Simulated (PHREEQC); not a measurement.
Acid mine or pickling water: an equilibrium model

Synthetic water in mg/L, 20 °C, pH 3.87, pe 9: Na 287; K 1.86; Ca 65.5; Mg 71.5; Cl 69.2; S(6) as SO4 1030; Ba 2.75; Zn 0.437; Sr 58.6; Fe(3) 2.8.

Valence states are taken as typed.

Model: ion-association model, phreeqc.dat, run in PHREEQC.

Each row changes one thing in this solution. This is a speciation only: nothing precipitates in the calculation.

```csv
case,ionic strength (mol/kgw),SO4-2 (mol/kgw),Mg+2 (mol/kgw),Ca+2 (mol/kgw),Sr+2 (mol/kgw),HSO4- (mol/kgw),SI of Celestite (SrSO4),SI of Gypsum (CaSO4:2H2O)
as made,0.0320,0.00871,0.00196,0.00116,0.000464,6.34e-5,+0.68,-0.97
S(6) from 1030 to 3090 mg/L,0.0702,0.0287,0.00141,0.000871,0.000344,0.000177,+0.89,-0.76
Ba from 2.75 to 1.38 mg/L,0.0320,0.00871,0.00196,0.00116,0.000464,6.34e-5,+0.68,-0.97
temperature from 20 to 90 °C at the same typed pH,0.0275,0.00741,0.00108,0.00110,0.000400,0.000317,+0.95,-0.90
```

Some of these states are supersaturated (in Barite, Jarosite-K, Celestite, for instance). Away from 25 °C the constants follow the database's enthalpies or fits; those with neither stay at their 25 °C values.
